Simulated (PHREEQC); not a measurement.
PHREEQC input (ion-association model, wateq4f.dat):

```
SOLUTION 1
  temp 20
  units mol/kgw
  pH 7 charge
  F 0.015516
  N(-3) 0.000712
  Si 4.6e-05
END
```

Output (species under 1e-10 mol/kgw left out):

```
Initial solution 1.

-----------------------------Solution composition------------------------------

	Elements           Molality       Moles

	F                 1.552e-02   1.552e-02
	N(-3)             7.120e-04   7.120e-04
	Si                4.600e-05   4.600e-05

----------------------------Description of solution----------------------------

                                       pH  =   2.582      Charge balance
                                       pe  =   4.000
                        Activity of water  =   1.000
                 Ionic strength (mol/kgw)  =   3.532e-03
                       Mass of water (kg)  =   1.000e+00
                 Total alkalinity (eq/kg)  =  -1.480e-02
                       Temperature (°C)  =  20.00
                  Electrical balance (eq)  =  -2.038e-17
 Percent error, 100*(Cat-|An|)/(Cat+|An|)  =  -0.00
                               Iterations  =  17
                                  Total H  = 1.110299e+02
                                  Total O  = 5.550622e+01

----------------------------Distribution of species----------------------------

                                               Log       Log       Log    mole V
   Species          Molality    Activity  Molality  Activity     Gamma  cm³/mol

   H+              2.774e-03   2.616e-03    -2.557    -2.582    -0.026      0.00
   H2O             5.551e+01   9.997e-01     1.744    -0.000     0.000     18.05
F             1.552e-02
   HF              1.096e-02   1.097e-02    -1.960    -1.960     0.000     (0)
   F-              3.263e-03   3.058e-03    -2.486    -2.515    -0.028     (0)
   H2F2            3.747e-04   3.750e-04    -3.426    -3.426     0.000     (0)
   HF2-            1.317e-04   1.235e-04    -3.880    -3.908    -0.028     (0)
   SiF6-2          4.600e-05   3.574e-05    -4.337    -4.447    -0.110     (0)
N(-3)         7.120e-04
   NH4+            7.120e-04   6.678e-04    -3.148    -3.175    -0.028     (0)
   NH3             1.016e-10   1.016e-10    -9.993    -9.993     0.000     (0)
Si            4.600e-05
   SiF6-2          4.600e-05   3.574e-05    -4.337    -4.447    -0.110     (0)
   H4SiO4          3.856e-10   3.859e-10    -9.414    -9.414     0.000     (0)

------------------------------Saturation indices-------------------------------

  Phase               SI** log IAP   log K(293 K,   1 atm)

  Chalcedony       -5.80     -9.41   -3.61  SiO2
  Cristobalite     -5.76     -9.41   -3.66  SiO2
  H2(g)           -13.16    -16.29   -3.13  H2
  H2O(g)           -1.64     -0.00    1.64  H2O
  NH3(g)          -11.87     -9.99    1.87  NH3
  O2(g)           -58.58    -61.44   -2.85  O2
  Quartz           -5.36     -9.41   -4.06  SiO2
  Silicagel        -6.34     -9.41   -3.07  SiO2
  SiO2(a)          -6.66     -9.41   -2.75  SiO2

**For a gas, SI = log10(fugacity). Fugacity = pressure * phi / 1 atm.
  For ideal gases, phi = 1.
```

Precipitation was switched off in this run. SiF6-2 is the database's only silicon fluoride. Rows of some solids may be left out of the saturation table. The pe isn't typed and stays at its default of 4, so the indices of metals, sulfur and redox gases mean little.
